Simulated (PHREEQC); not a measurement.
PHREEQC input (ion-association model, phreeqc.dat):

```
SOLUTION 1
  temp 25
  units mol/kgw
  pH 7 charge
  P 0.0019
  F 0.0099
END
```

Output (species under 1e-10 mol/kgw left out):

```
Initial solution 1.

-----------------------------Solution composition------------------------------

	Elements           Molality       Moles

	F                 9.900e-03   9.900e-03
	P                 1.900e-03   1.900e-03

----------------------------Description of solution----------------------------

                                       pH  =   2.515      Charge balance
                                       pe  =   4.000
    Specific Conductance (µS/cm,  25°C)  = 1222
                        Density (g/cm³)  =   0.99726
                               Volume (L)  =   1.00314
                        Activity of water  =   1.000
                 Ionic strength (mol/kgw)  =   3.237e-03
                       Mass of water (kg)  =   1.000e+00
                 Total alkalinity (eq/kg)  =  -1.180e-02
                       Temperature (°C)  =  25.00
                  Electrical balance (eq)  =  -3.819e-14
 Percent error, 100*(Cat-|An|)/(Cat+|An|)  =  -0.00
                               Iterations  =   8
                                  Total H  = 1.110280e+02
                                  Total O  = 5.551382e+01

----------------------------Distribution of species----------------------------

                                               Log       Log       Log    mole V
   Species          Molality    Activity  Molality  Activity     Gamma  cm³/mol

   H+              3.237e-03   3.057e-03    -2.490    -2.515    -0.025      0.00
   H2O             5.551e+01   9.997e-01     1.744    -0.000     0.000     18.07
F             9.900e-03
   HF              7.942e-03   7.948e-03    -2.100    -2.100     0.000     12.50
   F-              1.846e-03   1.734e-03    -2.734    -2.761    -0.027     -1.29
   HF2-            5.625e-05   5.286e-05    -4.250    -4.277    -0.027     22.08
P             1.900e-03
   H2PO4-          1.335e-03   1.256e-03    -2.875    -2.901    -0.026     33.23
   H3PO4           5.650e-04   5.655e-04    -3.248    -3.248     0.000     47.41
   HPO4-2          3.258e-08   2.552e-08    -7.487    -7.593    -0.106      6.81

------------------------------Saturation indices-------------------------------

  Phase               SI** log IAP   log K(298 K,   1 atm)

  H2(g)           -13.08    -16.18   -3.10  H2
  H2O(g)           -1.50     -0.00    1.50  H2O
  O2(g)           -57.13    -60.02   -2.89  O2

**For a gas, SI = log10(fugacity). Fugacity = pressure * phi / 1 atm.
  For ideal gases, phi = 1.
```

This is a speciation only: nothing precipitates in the calculation. Rows of some solids may be left out of the saturation table. The pe isn't typed and stays at its default of 4, so the indices of metals, sulfur and redox gases mean little.
